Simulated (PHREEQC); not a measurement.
## Ultrapure water in contact with air or piping: an equilibrium model

Synthetic water in mmol/kgw, 20 °C, pH 6.59, pe 10.8: Na 0.000336; K 0.000107; Ca 0.000249; Mg 0.000247; Cl 0.000588; S(6) 0.000341; Alkalinity (meq/kgw) 0.000174; Cu(2) 1.81e-07; B 1.21e-05; Br 2.27e-05; F 7.69e-06; Ni 3.81e-07.

Valence states are taken as typed.

All values are PHREEQC results (ion-association model, wateq4f.dat), not measurements.

Question: Give the saturation index SI = log(IAP/K) of Tenorite (CuO), Cu(OH)2 (Cu(OH)2), before anything precipitates. Which could form?

Answer: Tenorite -4.51; Cu(OH)2 -5.53. All of them are undersaturated.

Real BF4- forms and hydrolyses slowly; the run takes it at equilibrium. The database's constant for dissolved Cu(OH)2 is higher than later reviews accept.

A positive SI says that a solid can form, not how fast.
